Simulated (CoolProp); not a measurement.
The fluid at 537.29 K and 1.05 MPa is throttled through a valve to 0.508 MPa with no heat exchange. The same conditions are run with several fluids, on thermodynamics alone (safety and materials aside).

Computed with CoolProp (reference Helmholtz-energy equation of state of each fluid (acetone: Lemmon 2006; cyclohexane: Zhou 2014; hydrogen sulfide: Lemmon 2006; n-butane: Bücker 2006; sulfur hexafluoride: Guder 2009)).

Task: Rank acetone, cyclohexane, hydrogen sulfide, n-butane, sulfur hexafluoride by temperature change (K), highest first.

Result: sulfur hexafluoride (-1.1), n-butane (-2.3), hydrogen sulfide (-2.6), cyclohexane (-4.0), acetone (-5.4)

```
fluid                final density (kg/m³)
-------------------  ---------------------
acetone                               6.93
cyclohexane                           10.1
hydrogen sulfide                      3.92
n-butane                              6.77
sulfur hexafluoride                   16.7
```
